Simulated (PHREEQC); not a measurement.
PHREEQC input (ion-association model, wateq4f.dat):

```
SOLUTION 1
  temp 25
  units mmol/kgw
  pH 7 charge
  N(5) 12.2
  Cu(2) 6.1
  S(6) 0.75
  Cl 0.69
  Fe(3) 0.23
END
```

Output (species under 1e-10 mol/kgw left out):

```
Initial solution 1.

-----------------------------Solution composition------------------------------

	Elements           Molality       Moles

	Cl                6.900e-04   6.900e-04
	Cu(2)             6.100e-03   6.100e-03
	Fe(3)             2.300e-04   2.300e-04
	N(5)              1.220e-02   1.220e-02
	S(6)              7.500e-04   7.500e-04

----------------------------Description of solution----------------------------

                                       pH  =   2.844      Charge balance
                                       pe  =   4.000
                        Activity of water  =   1.000
                 Ionic strength (mol/kgw)  =   2.048e-02
                       Mass of water (kg)  =   1.000e+00
                 Total alkalinity (eq/kg)  =  -1.960e-03
                       Temperature (°C)  =  25.00
                  Electrical balance (eq)  =   5.313e-18
 Percent error, 100*(Cat-|An|)/(Cat+|An|)  =   0.00
                               Iterations  =  10
                                  Total H  = 1.110142e+02
                                  Total O  = 5.554597e+01

----------------------------Distribution of species----------------------------

                                               Log       Log       Log    mole V
   Species          Molality    Activity  Molality  Activity     Gamma  cm³/mol

   H+              1.610e-03   1.431e-03    -2.793    -2.844    -0.051      0.00
   H2O             5.551e+01   9.996e-01     1.744    -0.000     0.000     18.07
Cl            6.900e-04
   Cl-             6.831e-04   5.917e-04    -3.165    -3.228    -0.062     (0)
   CuCl+           6.411e-06   5.565e-06    -5.193    -5.255    -0.061     (0)
   FeCl+2          4.579e-07   2.657e-07    -6.339    -6.576    -0.236     (0)
   CuCl2           1.760e-09   1.768e-09    -8.754    -8.752     0.002     (0)
   FeCl2+          8.077e-10   7.023e-10    -9.093    -9.153    -0.061     (0)
Cu(2)         6.100e-03
   Cu+2            5.902e-03   3.494e-03    -2.229    -2.457    -0.228     (0)
   CuSO4           1.911e-04   1.920e-04    -3.719    -3.717     0.002     (0)
   CuCl+           6.411e-06   5.565e-06    -5.193    -5.255    -0.061     (0)
   CuOH+           2.812e-08   2.441e-08    -7.551    -7.612    -0.061     (0)
   CuCl2           1.760e-09   1.768e-09    -8.754    -8.752     0.002     (0)
   Cu2(OH)2+2      4.561e-10   2.608e-10    -9.341    -9.584    -0.243     (0)
Fe(3)         2.300e-04
   FeOH+2          1.156e-04   6.707e-05    -3.937    -4.173    -0.236     (0)
   FeSO4+          5.028e-05   4.388e-05    -4.299    -4.358    -0.059     (0)
   Fe+3            4.304e-05   1.487e-05    -4.366    -4.828    -0.462     (0)
   Fe(OH)2+        1.774e-05   1.552e-05    -4.751    -4.809    -0.058     (0)
   Fe2(OH)2+4      1.134e-06   1.211e-07    -5.946    -6.917    -0.971     (0)
   FeCl+2          4.579e-07   2.657e-07    -6.339    -6.576    -0.236     (0)
   Fe(SO4)2-       2.972e-07   2.584e-07    -6.527    -6.588    -0.061     (0)
   FeHSO4+2        2.941e-07   1.681e-07    -6.532    -6.774    -0.243     (0)
   Fe3(OH)4+5      1.293e-08   3.925e-10    -7.888    -9.406    -1.518     (0)
   Fe(OH)3         1.390e-09   1.397e-09    -8.857    -8.855     0.002     (0)
   FeCl2+          8.077e-10   7.023e-10    -9.093    -9.153    -0.061     (0)
N(5)          1.220e-02
   NO3-            1.220e-02   1.053e-02    -1.914    -1.978    -0.064     (0)
S(6)          7.500e-04
   SO4-2           4.647e-04   2.692e-04    -3.333    -3.570    -0.237     (0)
   CuSO4           1.911e-04   1.920e-04    -3.719    -3.717     0.002     (0)
   FeSO4+          5.028e-05   4.388e-05    -4.299    -4.358    -0.059     (0)
   HSO4-           4.301e-05   3.744e-05    -4.366    -4.427    -0.060     (0)
   Fe(SO4)2-       2.972e-07   2.584e-07    -6.527    -6.588    -0.061     (0)
   FeHSO4+2        2.941e-07   1.681e-07    -6.532    -6.774    -0.243     (0)

------------------------------Saturation indices-------------------------------

  Phase               SI** log IAP   log K(298 K,   1 atm)

  Antlerite        -7.85      0.44    8.29  Cu3(OH)4SO4
  Atacamite        -6.95      0.39    7.34  Cu2(OH)3Cl
  Brochantite     -11.67      3.67   15.34  Cu4(OH)6SO4
  Chalcanthite     -3.39     -6.03   -2.64  CuSO4:5H2O
  Cu(OH)2          -5.41      3.23    8.64  Cu(OH)2
  Cu2(OH)3NO3      -7.60      1.64    9.24  Cu2(OH)3NO3
  CuOCuSO4        -14.32     -2.79   11.53  CuO:CuSO4
  CuSO4            -9.04     -6.03    3.01  CuSO4
  Fe(OH)2.7Cl.3     4.92      1.88   -3.04  Fe(OH)2.7Cl0.3
  Fe(OH)3(a)       -1.19      3.71    4.89  Fe(OH)3
  Goethite          4.71      3.71   -1.00  FeOOH
  H2(g)           -13.69    -16.84   -3.15  H2
  H2O(g)           -1.51     -0.00    1.51  H2O
  Hematite         11.42      7.41   -4.01  Fe2O3
  JarositeH        -2.01     -7.40   -5.39  (H3O)Fe3(SO4)2(OH)6
  Langite         -13.12      3.67   16.79  Cu4(OH)6SO4:H2O
  Maghemite         1.02      7.41    6.39  Fe2O3
  Melanothallite  -12.64     -8.91    3.73  CuCl2
  O2(g)           -55.81    -58.70   -2.89  O2
  Tenorite         -4.39      3.23    7.62  CuO

**For a gas, SI = log10(fugacity). Fugacity = pressure * phi / 1 atm.
  For ideal gases, phi = 1.
```

Precipitation was switched off in this run. The solution is supersaturated, for example in Hematite (slow to form), Goethite (slow to form), so a real one may precipitate; this is no full list. Complexes and solids missing from the database can't appear. Rows of some solids may be left out of the saturation table. The pe isn't typed and stays at its default of 4, so the indices of metals, sulfur and redox gases mean little.
